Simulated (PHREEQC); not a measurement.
PHREEQC input (ion-association model, phreeqc.dat):

```
SOLUTION 1
  temp 50
  units mol/kgw
  pH 7 charge
  F 0.0860938
  N(-3) 3.4e-05
  Si 4.3e-06
  Na 8.6e-06
END
```

Output:

```
Initial solution 1.

-----------------------------Solution composition------------------------------

	Elements           Molality       Moles

	F                 8.609e-02   8.609e-02
	N(-3)             3.400e-05   3.400e-05
	Na                8.600e-06   8.600e-06
	Si                4.300e-06   4.300e-06

----------------------------Description of solution----------------------------

                                       pH  =   2.182      Charge balance
                                       pe  =   4.000
    Specific Conductance (µS/cm,  50°C)  = 4268
                        Density (g/cm³)  =   0.98869
                               Volume (L)  =   1.01318
                        Activity of water  =   0.998
                 Ionic strength (mol/kgw)  =   7.188e-03
                       Mass of water (kg)  =   1.000e+00
                 Total alkalinity (eq/kg)  =  -8.605e-02
                       Temperature (°C)  =  50.00
                  Electrical balance (eq)  =  -1.305e-15
 Percent error, 100*(Cat-|An|)/(Cat+|An|)  =  -0.00
                               Iterations  =  13
                                  Total H  = 1.110986e+02
                                  Total O  = 5.550622e+01

----------------------------Distribution of species----------------------------

                                               Log       Log       Log    mole V
   Species          Molality    Activity  Molality  Activity     Gamma  cm³/mol

   H+              7.141e-03   6.571e-03    -2.146    -2.182    -0.036      0.00
   OH-             9.146e-12   8.317e-12   -11.039   -11.080    -0.041     -3.73
   H2O             5.551e+01   9.984e-01     1.744    -0.001     0.000     18.23
F             8.609e-02
   HF              7.709e-02   7.722e-02    -1.113    -1.112     0.001     13.33
   F-              5.377e-03   4.890e-03    -2.269    -2.311    -0.041     -1.45
   HF2-            1.798e-03   1.638e-03    -2.745    -2.786    -0.041     22.68
   SiF6-2          4.300e-06   2.983e-06    -5.367    -5.525    -0.159     43.35
   NaF             2.197e-08   2.201e-08    -7.658    -7.657     0.001      7.96
H(0)          4.851e-16
   H2              2.425e-16   2.429e-16   -15.615   -15.614     0.001     28.59
N(-3)         3.400e-05
   NH4+            3.400e-05   3.084e-05    -4.469    -4.511    -0.042     18.34
   NH3             1.354e-11   1.357e-11   -10.868   -10.868     0.001     24.87
Na            8.600e-06
   Na+             8.578e-06   7.822e-06    -5.067    -5.107    -0.040     -0.45
   NaF             2.197e-08   2.201e-08    -7.658    -7.657     0.001      7.96
   NaOH            6.495e-27   6.506e-27   -26.187   -26.187     0.001     (0)
O(0)          0.000e+00
   O2              0.000e+00   0.000e+00   -53.709   -53.708     0.001     31.92
Si            4.300e-06
   SiF6-2          4.300e-06   2.983e-06    -5.367    -5.525    -0.159     43.35
   H4SiO4          6.411e-13   6.422e-13   -12.193   -12.192     0.001     50.51
   H3SiO4-         3.332e-20   3.033e-20   -19.477   -19.518    -0.041     28.16
   H2SiO4-2        1.837e-30   1.279e-30   -29.736   -29.893    -0.157     (0)

------------------------------Saturation indices-------------------------------

  Phase               SI** log IAP   log K(323 K,   1 atm)

  Chalcedony       -8.91    -12.19   -3.28  SiO2
  H2(g)           -12.48    -15.61   -3.14  H2
  H2O(g)           -0.92     -0.00    0.92  H2O
  NH3(g)          -12.19    -10.87    1.32  NH3
  O2(g)           -50.68    -53.71   -3.03  O2
  Quartz           -8.55    -12.19   -3.64  SiO2
  SiO2(a)          -9.67    -12.19   -2.52  SiO2

**For a gas, SI = log10(fugacity). Fugacity = pressure * phi / 1 atm.
  For ideal gases, phi = 1.
```

Precipitation was switched off in this run. Complexes and solids missing from the database can't appear. Away from 25 °C the constants follow the database's enthalpies or fits; those with neither stay at their 25 °C values. SiF6-2 is the database's only silicon fluoride. Rows of some solids may be left out of the saturation table. The pe isn't typed and stays at its default of 4, so the indices of metals, sulfur and redox gases mean little. The printed conductance leaves out ions that have no diffusion coefficient in the database. Solids whose constants lack an enthalpy keep their 25 °C log K in the table.
